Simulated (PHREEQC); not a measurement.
Model water analysis in mmol/kgw, 25 °C, pH 2.47, pe 11.1:

```tsv
constituent	mmol/kgw
Na	13.7
K	3.5
Ca	15.5
Mg	7.42
Cl	2.76
S(6)	33.5
Sr	0.333
Zn	0.00854
B	0.0258
Cu(2)	0.231
```

Na is adjusted to close the charge balance.
Valence states are taken as typed.

The numbers come from PHREEQC with the ion-association model, phreeqc.dat.

Q: The ionic strength comes out as 0.0815 mol/kgw. What activity coefficients do HSO4-, Ca+2, Cl-, CaHSO4+, H+ get?

A: HSO4- 0.79, Ca+2 0.41, Cl- 0.78, CaHSO4+ 0.79, H+ 0.83.

No solid was allowed to form. Saturation is exceeded, for instance for Celestite, Gypsum; the values hold only as long as no solid forms. Complexes and solids missing from the database can't appear.
